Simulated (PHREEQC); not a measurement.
Part of a PHREEQC output (ion-association model, phreeqc.dat) (species under 1e-09 mol/kgw left out):

```
Initial solution 1.

-----------------------------Solution composition------------------------------

	Elements           Molality       Moles

	Cl                3.000e-02   3.000e-02
	Cu(2)             1.500e-02   1.500e-02
	S(6)              5.500e-01   5.500e-01

----------------------------Description of solution----------------------------

                                       pH  =   0.362      Charge balance
                                       pe  =   4.000
    Specific Conductance (µS/cm,  53°C)  = 269895
                        Density (g/cm³)  =   1.02347
                               Volume (L)  =   1.03175
                        Activity of water  =   0.980
                 Ionic strength (mol/kgw)  =   6.462e-01
                       Mass of water (kg)  =   1.000e+00
                 Total alkalinity (eq/kg)  =  -1.100e+00
                       Temperature (°C)  =  53.00
                           Pressure (atm)  = 100.00
                  Electrical balance (eq)  =   1.803e-10
 Percent error, 100*(Cat-|An|)/(Cat+|An|)  =   0.00
                               Iterations  =   9
                                  Total H  = 1.121124e+02
                                  Total O  = 5.770622e+01

----------------------------Distribution of species----------------------------

                                               Log       Log       Log    mole V
   Species          Molality    Activity  Molality  Activity     Gamma  cm³/mol

   H+              5.813e-01   4.348e-01    -0.236    -0.362    -0.126      0.00
   H2O             5.551e+01   9.801e-01     1.744    -0.009     0.000     18.18
Cl            3.000e-02
   Cl-             2.929e-02   1.818e-02    -1.533    -1.740    -0.207     19.07
   CuCl+           7.056e-04   4.374e-04    -3.151    -3.359    -0.208     -2.88
   CuCl2           4.218e-06   4.894e-06    -5.375    -5.310     0.065     54.16
   CuCl3-          1.051e-09   6.514e-10    -8.979    -9.186    -0.208     (0)
Cu(2)         1.500e-02
   Cu+2            1.179e-02   2.579e-03    -1.929    -2.589    -0.660    -24.70
   CuSO4           2.503e-03   2.904e-03    -2.602    -2.537     0.065     15.57
   CuCl+           7.056e-04   4.374e-04    -3.151    -3.359    -0.208     -2.88
   CuCl2           4.218e-06   4.894e-06    -5.375    -5.310     0.065     54.16
   CuCl3-          1.051e-09   6.514e-10    -8.979    -9.186    -0.208     (0)
S(6)          5.500e-01
   HSO4-           5.187e-01   3.804e-01    -0.285    -0.420    -0.135     41.88
   SO4-2           2.880e-02   4.990e-03    -1.541    -2.302    -0.761     19.57
   CuSO4           2.503e-03   2.904e-03    -2.602    -2.537     0.065     15.57

------------------------------Saturation indices-------------------------------

  Phase               SI** log IAP   log K(326 K, 100 atm)

  H2(g)            -8.85    -12.03   -3.18  H2
  H2O(g)           -0.83     -0.01    0.82  H2O
  O2(g)           -57.07    -60.16   -3.09  O2

**For a gas, SI = log10(fugacity). Fugacity = pressure * phi / 1 atm.
  For ideal gases, phi = 1.
```

Q: What share of the S does its main species hold, and what mean charge does dissolved S carry?

A: HSO4- holds 94 % of the S; over all its species the charge per S is -1.05.

Precipitation was switched off in this run. Under pressure, the constants of complexes without a molar volume in the database are unreliable. Away from 25 °C the constants follow the database's enthalpies or fits; those with neither stay at their 25 °C values. Rows of some solids may be left out of the saturation table. The pe isn't typed and stays at its default of 4, so the indices of metals, sulfur and redox gases mean little. Solids whose constants lack an enthalpy keep their 25 °C log K in the table. Solids without a molar volume get a wrong pressure term in the table.
